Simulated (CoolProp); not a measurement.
Vapour-liquid equilibrium of R125 (1) + CF3OCH3 (HFE-143m) (2) at -21.95 °C; x and y are mole fractions of (1).

Values from CoolProp's multi-fluid Helmholtz-energy mixture model, Lemmon 2005 and Akasaka 2012; pair parameters Bell 2016.

```tsv
x	bubble pressure, mixture model (bar)	bubble pressure, Raoult's law (bar)	y, mixture model	y, Raoult's law
0.05	1.176	1.190	0.118	0.132
0.2	…	1.497	0.394	0.419
0.35	…	1.804	0.588	0.608
0.5	…	2.111	…	0.742
0.65	2.380	2.418	…	0.843
0.8	2.700	2.725	0.915	0.920
0.95	…	3.032	…	0.982
```

Question: Complete the blanks.

Answer: 
- 0.2, bubble pressure, mixture model (bar): 1.456
- 0.35, bubble pressure, mixture model (bar): 1.754
- 0.5, bubble pressure, mixture model (bar): 2.064
- 0.5, y, mixture model: 0.729
- 0.65, y, mixture model: 0.834
- 0.95, bubble pressure, mixture model (bar): 3.025
- 0.95, y, mixture model: 0.981

The largest gap from Raoult's law is -2.8 % in bubble pressure, at x = 0.35. No azeotrope shows between x = 0.05 and 0.95.

Pair parameters are fitted to limited data, so mixtures are less certain than the pure fluids.
